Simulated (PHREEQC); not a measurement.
Na2SO4 is added in steps, without added water, to 1 kg of water holding 0.37 mmol/kgw Na2HAsO4, 170 mmol/kgw NaOH and 0.24 mmol/kgw CaCl2, at 25 °C. Oxygen is held at 0.21 atm. CO2 from the air is kept out. Solids allowed: Gypsum, Portlandite, Ca3(AsO4)2:4w, Halite, Mirabilite. Others were left out.

Base run: PHREEQC, ion-association model, wateq4f.dat. Each further column changes one thing. The table gives pH.

```csv
Na2SO4 added (mol),base,Debye-Hückel limiting law,Davies equation for every ion,all activity coefficients set to 1
0,13.09,13.02,13.11,13.23
0.05312,13.06,12.94,13.10,13.23
0.1169,13.04,12.87,13.10,13.23
0.17,13.03,12.82,13.10,13.23
0.2231,13.02,12.77,13.11,13.24
0.2869,13.01,12.72,13.11,13.24
0.34,13.00,12.69,13.12,13.24
```

The ionic strength passes 0.7 mol/kgw, the rough limit of the ion-association models, in part of: base; Debye-Hückel limiting law; Davies equation for every ion. The database has no arsenate complexes of Ca.
